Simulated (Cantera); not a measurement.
Feed: 1 mol TEOS, a varied amount of O3, held at 6.80e-5 bar.

Method: chemical equilibrium by Gibbs-energy minimisation in Cantera with the NASA 1993 tables (ideal gas, pure condensed phases). Candidate condensed phases: C, C6H6, C7H8, C8H18, H2O, Si, SiC, SiO2; 123 gas species. The feed counts by its element totals alone. Mutual solubility and eutectic melting of coexisting phases are not modelled. The tables hold silica as quartz up to 1696 K and as liquid above; real silica turns to tridymite and cristobalite and melts near 1996 K. Rates play no part.

Task: What condenses at these points (T in °C, n(O3) in mol): (1027, 1.4); (1077, 0.78); (1377, 4.4); (1077, 1.7); (1477, 1.7); (927, 3); (1277, 1.1); (1127, 0.78)?

Result: 
```json
[
 {"T (°C)": "1027", "n(O3) in mol": "1.4", "condensed phases": "SiC + SiO2", "Si condensed (%)": "70.9"},
 {"T (°C)": "1077", "n(O3) in mol": "0.78", "condensed phases": "C + SiC", "Si condensed (%)": "99.4"},
 {"T (°C)": "1377", "n(O3) in mol": "4.4", "condensed phases": "SiO2", "Si condensed (%)": "97.9"},
 {"T (°C)": "1077", "n(O3) in mol": "1.7", "condensed phases": "SiO2", "Si condensed (%)": "10.0"},
 {"T (°C)": "1477", "n(O3) in mol": "1.7", "condensed phases": "gas only", "Si condensed (%)": "0.0"},
 {"T (°C)": "927", "n(O3) in mol": "3", "condensed phases": "SiO2", "Si condensed (%)": "100.0"},
 {"T (°C)": "1277", "n(O3) in mol": "1.1", "condensed phases": "SiC", "Si condensed (%)": "85.0"},
 {"T (°C)": "1127", "n(O3) in mol": "0.78", "condensed phases": "C + SiC", "Si condensed (%)": "99.2"}
]
```
